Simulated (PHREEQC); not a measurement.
Part of a PHREEQC output (ion-association model, wateq4f.dat) (species under 1e-09 mol/kgw left out):

```
Initial solution 1.

-----------------------------Solution composition------------------------------

	Elements           Molality       Moles

	B                 1.000e-04   1.000e-04
	Cl                1.400e-03   1.400e-03
	Cu(2)             1.700e-02   1.700e-02
	F                 4.000e-04   4.000e-04
	Na                1.400e-03   1.400e-03
	S(6)              1.700e-02   1.700e-02

----------------------------Description of solution----------------------------

                                       pH  =   3.729      Charge balance
                                       pe  =   4.000
                        Activity of water  =   0.999
                 Ionic strength (mol/kgw)  =   4.616e-02
                       Mass of water (kg)  =   1.000e+00
                 Total alkalinity (eq/kg)  =  -4.000e-04
                       Temperature (°C)  =  25.00
                  Electrical balance (eq)  =   1.388e-17
 Percent error, 100*(Cat-|An|)/(Cat+|An|)  =   0.00
                               Iterations  =   8
                                  Total H  = 1.110131e+02
                                  Total O  = 5.557452e+01

----------------------------Distribution of species----------------------------

                                               Log       Log       Log    mole V
   Species          Molality    Activity  Molality  Activity     Gamma  cm³/mol

   H+              2.176e-04   1.865e-04    -3.662    -3.729    -0.067      0.00
   H2O             5.551e+01   9.995e-01     1.744    -0.000     0.000     18.07
B             1.000e-04
   H3BO3           9.992e-05   1.010e-04    -4.000    -3.996     0.005     (0)
   BF2(OH)2-       6.043e-08   4.876e-08    -7.219    -7.312    -0.093     (0)
   BF(OH)3-        1.227e-08   9.903e-09    -7.911    -8.004    -0.093     (0)
   BF3OH-          3.045e-09   2.457e-09    -8.516    -8.610    -0.093     (0)
Cl            1.400e-03
   Cl-             1.380e-03   1.129e-03    -2.860    -2.947    -0.087     (0)
   CuCl+           2.031e-05   1.668e-05    -4.692    -4.778    -0.085     (0)
   CuCl2           1.000e-08   1.011e-08    -8.000    -7.995     0.005     (0)
Cu(2)         1.700e-02
   Cu+2            1.116e-02   5.491e-03    -1.952    -2.260    -0.308     (0)
   CuSO4           5.792e-03   5.854e-03    -2.237    -2.233     0.005     (0)
   CuF+            2.980e-05   2.461e-05    -4.526    -4.609    -0.083     (0)
   CuCl+           2.031e-05   1.668e-05    -4.692    -4.778    -0.085     (0)
   CuOH+           3.583e-07   2.943e-07    -6.446    -6.531    -0.085     (0)
   Cu2(OH)2+2      8.152e-08   3.791e-08    -7.089    -7.421    -0.333     (0)
   CuCl2           1.000e-08   1.011e-08    -8.000    -7.995     0.005     (0)
   Cu(OH)2         3.261e-09   3.296e-09    -8.487    -8.482     0.005     (0)
F             4.000e-04
   F-              3.016e-04   2.463e-04    -3.521    -3.609    -0.088     (0)
   HF              6.815e-05   6.888e-05    -4.167    -4.162     0.005     (0)
   CuF+            2.980e-05   2.461e-05    -4.526    -4.609    -0.083     (0)
   NaF             1.584e-07   1.601e-07    -6.800    -6.796     0.005     (0)
   HF2-            7.970e-08   6.510e-08    -7.099    -7.186    -0.088     (0)
   BF2(OH)2-       6.043e-08   4.876e-08    -7.219    -7.312    -0.093     (0)
   BF(OH)3-        1.227e-08   9.903e-09    -7.911    -8.004    -0.093     (0)
   H2F2            1.223e-08   1.236e-08    -7.912    -7.908     0.005     (0)
   BF3OH-          3.045e-09   2.457e-09    -8.516    -8.610    -0.093     (0)
Na            1.400e-03
   Na+             1.364e-03   1.130e-03    -2.865    -2.947    -0.082     (0)
   NaSO4-          3.549e-05   2.956e-05    -4.450    -4.529    -0.079     (0)
   NaF             1.584e-07   1.601e-07    -6.800    -6.796     0.005     (0)
S(6)          1.700e-02
   SO4-2           1.106e-02   5.222e-03    -1.956    -2.282    -0.326     (0)
   CuSO4           5.792e-03   5.854e-03    -2.237    -2.233     0.005     (0)
   HSO4-           1.146e-04   9.466e-05    -3.941    -4.024    -0.083     (0)
   NaSO4-          3.549e-05   2.956e-05    -4.450    -4.529    -0.079     (0)

------------------------------Saturation indices-------------------------------

  Phase               SI** log IAP   log K(298 K,   1 atm)

  Antlerite        -2.44      5.85    8.29  Cu3(OH)4SO4
  Atacamite        -3.62      3.72    7.34  Cu2(OH)3Cl
  Brochantite      -4.29     11.05   15.34  Cu4(OH)6SO4
  Chalcanthite     -1.90     -4.54   -2.64  CuSO4:5H2O
  Cu(OH)2          -3.44      5.20    8.64  Cu(OH)2
  CuF2             -8.86     -9.48   -0.62  CuF2
  CuF2:2H2O        -4.93     -9.48   -4.55  CuF2:2H2O
  CuOCuSO4        -10.87      0.66   11.53  CuO:CuSO4
  CuSO4            -7.55     -4.54    3.01  CuSO4
  H2(g)           -15.46    -18.61   -3.15  H2
  H2O(g)           -1.51     -0.00    1.51  H2O
  Halite           -7.48     -5.89    1.58  NaCl
  Langite          -5.74     11.05   16.79  Cu4(OH)6SO4:H2O
  Melanothallite  -11.89     -8.16    3.73  CuCl2
  Mirabilite       -7.06     -8.18   -1.11  Na2SO4:10H2O
  O2(g)           -52.27    -55.16   -2.89  O2
  Tenorite         -2.42      5.20    7.62  CuO
  Thenardite       -8.00     -8.18   -0.18  Na2SO4

**For a gas, SI = log10(fugacity). Fugacity = pressure * phi / 1 atm.
  For ideal gases, phi = 1.
```

**Question.** What share of the S does its main species hold, and what mean charge does dissolved S carry?

**Answer.** SO4-2 holds 65 % of the S; over all its species the charge per S is -1.31.

Precipitation was switched off in this run. Species that the database lacks are ignored. Real BF4- forms and hydrolyses slowly; the run takes it at equilibrium. Rows of some solids may be left out of the saturation table. The pe isn't typed and stays at its default of 4, so the indices of metals, sulfur and redox gases mean little.
